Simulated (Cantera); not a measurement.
Predominance diagram of Li at 777 °C against the partial pressures of O₂ and Cl₂ (log10, bar). Cantera with NASA thermochemical tables; ideal gases at 1 bar, condensed phases pure. Candidates: Li(l), LiCl(l), Li₂O(s). Only these pure phases compete in this equilibrium. Not in the tables: the peroxide.

Task: Which phase is stable at these pairs, and which metal-bearing vapour leads over it? (1, -28.8); (-1, -25.6); (-13, -3.2); (-9, -6.4); (-19, -19.2); (-15, 0); (-27, -25.6)

Result: 
```tsv
log p(O₂)	log p(Cl₂)	phase	chief vapour	log p (bar)
1	-28.8	Li₂O(s)	Li₂O₂	-10.4
-1	-25.6	Li₂O(s)	LiCl	-11.0
-13	-3.2	LiCl(l)	Li₂Cl₂	-3.1
-9	-6.4	LiCl(l)	Li₂Cl₂	-3.1
-19	-19.2	Li₂O(s)	Li₂Cl₂	-3.2
-15	0	LiCl(l)	Li₂Cl₂	-3.1
-27	-25.6	Li₂O(s)	LiCl	-4.5
```
